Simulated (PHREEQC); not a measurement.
PHREEQC input (ion-association model, wateq4f.dat):

```
SOLUTION_SPECIES
  PO4-3 + 3H+ = H3PO4  # constants of phreeqc.dat
    -log_k 21.721
    -delta_h -10.1 kJ
SOLUTION 1
  temp 25
  units mol/kgw
  pH 7 charge
  P 0.043
  S(6) 0.21
  As(5) 0.053
END
```

Output (species under 1e-08 mol/kgw left out):

```
Initial solution 1.

-----------------------------Solution composition------------------------------

	Elements           Molality       Moles

	As(5)             5.300e-02   5.300e-02
	P                 4.300e-02   4.300e-02
	S(6)              2.100e-01   2.100e-01

----------------------------Description of solution----------------------------

                                       pH  =   0.722      Charge balance
                                       pe  =   4.000
                        Activity of water  =   0.991
                 Ionic strength (mol/kgw)  =   2.678e-01
                       Mass of water (kg)  =   1.000e+00
                 Total alkalinity (eq/kg)  =  -5.160e-01
                       Temperature (°C)  =  25.00
                  Electrical balance (eq)  =  -2.038e-11
 Percent error, 100*(Cat-|An|)/(Cat+|An|)  =  -0.00
                               Iterations  =  11
                                  Total H  = 1.117204e+02
                                  Total O  = 5.673022e+01

----------------------------Distribution of species----------------------------

                                               Log       Log       Log    mole V
   Species          Molality    Activity  Molality  Activity     Gamma  cm³/mol

   H+              2.410e-01   1.895e-01    -0.618    -0.722    -0.104      0.00
   H2O             5.551e+01   9.907e-01     1.744    -0.004     0.000     18.07
As(5)         5.300e-02
   H3AsO4          5.105e-02   5.430e-02    -1.292    -1.265     0.027     (0)
   H2AsO4-         1.950e-03   1.436e-03    -2.710    -2.843    -0.133     (0)
P             4.300e-02
   H3PO4           4.086e-02   4.346e-02    -1.389    -1.362     0.027     (0)
   H2PO4-          2.138e-03   1.558e-03    -2.670    -2.808    -0.138     (0)
S(6)          2.100e-01
   HSO4-           1.831e-01   1.298e-01    -0.737    -0.887    -0.150     (0)
   SO4-2           2.687e-02   7.044e-03    -1.571    -2.152    -0.581     (0)

------------------------------Saturation indices-------------------------------

  Phase               SI** log IAP   log K(298 K,   1 atm)

  As2O5(cr)       -10.75     -2.52    8.23  As2O5
  H2(g)            -9.44    -12.59   -3.15  H2
  H2O(g)           -1.51     -0.00    1.51  H2O
  O2(g)           -64.31    -67.20   -2.89  O2

**For a gas, SI = log10(fugacity). Fugacity = pressure * phi / 1 atm.
  For ideal gases, phi = 1.
```

No solid was allowed to form. H3PO4, which wateq4f.dat lacks, is added to it with the constant of phreeqc.dat. Rows of some solids may be left out of the saturation table. The pe isn't typed and stays at its default of 4, so the indices of metals, sulfur and redox gases mean little.
